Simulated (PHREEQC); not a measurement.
PHREEQC input (ion-association model, wateq4f.dat):

```
SOLUTION 1
  temp 79
  units mmol/kgw
  pH 7 charge
  Cl 22.9
  N(-3) 1.9
  C(4) 4.9
  Na 9.8
  K 21
END
```

Output:

```
Initial solution 1.

-----------------------------Solution composition------------------------------

	Elements           Molality       Moles

	C(4)              4.900e-03   4.900e-03
	Cl                2.290e-02   2.290e-02
	K                 2.100e-02   2.100e-02
	N(-3)             1.900e-03   1.900e-03
	Na                9.800e-03   9.800e-03

----------------------------Description of solution----------------------------

                                       pH  =   9.520      Charge balance
                                       pe  =   4.000
                        Activity of water  =   0.999
                 Ionic strength (mol/kgw)  =   3.105e-02
                       Mass of water (kg)  =   1.000e+00
                 Total alkalinity (eq/kg)  =   9.800e-03
                       Total CO2 (mol/kg)  =   4.900e-03
                       Temperature (°C)  =  79.00
                  Electrical balance (eq)  =   1.344e-17
 Percent error, 100*(Cat-|An|)/(Cat+|An|)  =   0.00
                               Iterations  =   7
                                  Total H  = 1.110219e+02
                                  Total O  = 5.552185e+01

----------------------------Distribution of species----------------------------

                                               Log       Log       Log    mole V
   Species          Molality    Activity  Molality  Activity     Gamma  cm³/mol

   OH-             9.362e-04   7.732e-04    -3.029    -3.112    -0.083     (0)
   H+              3.511e-10   3.020e-10    -9.455    -9.520    -0.065      0.00
   H2O             5.551e+01   9.990e-01     1.744    -0.000     0.000     18.53
C(4)          4.900e-03
   HCO3-           2.776e-03   2.330e-03    -2.557    -2.633    -0.076     (0)
   CO3-2           1.164e-03   5.782e-04    -2.934    -3.238    -0.304     (0)
   NaCO3-          9.490e-04   7.967e-04    -3.023    -3.099    -0.076     (0)
   NaHCO3          9.595e-06   9.664e-06    -5.018    -5.015     0.003     (0)
   CO2             1.512e-06   1.523e-06    -5.820    -5.817     0.003     (0)
Cl            2.290e-02
   Cl-             2.290e-02   1.893e-02    -1.640    -1.723    -0.083     (0)
H(0)          8.134e-31
   H2              4.067e-31   4.096e-31   -30.391   -30.388     0.003     (0)
K             2.100e-02
   K+              2.100e-02   1.736e-02    -1.678    -1.760    -0.083     (0)
N(-3)         1.900e-03
   NH3             1.852e-03   1.852e-03    -2.732    -2.732     0.000     (0)
   NH4+            4.783e-05   3.978e-05    -4.320    -4.400    -0.080     (0)
Na            9.800e-03
   Na+             8.841e-03   7.375e-03    -2.053    -2.132    -0.079     (0)
   NaCO3-          9.490e-04   7.967e-04    -3.023    -3.099    -0.076     (0)
   NaHCO3          9.595e-06   9.664e-06    -5.018    -5.015     0.003     (0)
O(0)          2.799e-17
   O2              1.399e-17   1.410e-17   -16.854   -16.851     0.003     (0)

------------------------------Saturation indices-------------------------------

  Phase               SI** log IAP   log K(352 K,   1 atm)

  CO2(g)           -3.92     -5.82   -1.89  CO2
  H2(g)           -27.04    -30.39   -3.35  H2
  H2O(g)           -0.33     -0.00    0.33  H2O
  Halite           -5.54     -3.86    1.69  NaCl
  Nahcolite        -4.63     -4.76   -0.13  NaHCO3
  Natron           -7.97     -7.51    0.46  Na2CO3:10H2O
  NH3(g)           -3.58     -2.73    0.85  NH3
  O2(g)           -13.75    -16.85   -3.10  O2
  Thermonatrite    -7.31     -7.50   -0.19  Na2CO3:H2O
  Trona            -9.45    -12.27   -2.82  NaHCO3:Na2CO3:2H2O

**For a gas, SI = log10(fugacity). Fugacity = pressure * phi / 1 atm.
  For ideal gases, phi = 1.
```

Precipitation was switched off in this run. Complexes and solids missing from the database can't appear. Away from 25 °C the constants follow the database's enthalpies or fits; those with neither stay at their 25 °C values. Rows of some solids may be left out of the saturation table. The pe isn't typed and stays at its default of 4, so the indices of metals, sulfur and redox gases mean little. Solids whose constants lack an enthalpy keep their 25 °C log K in the table.
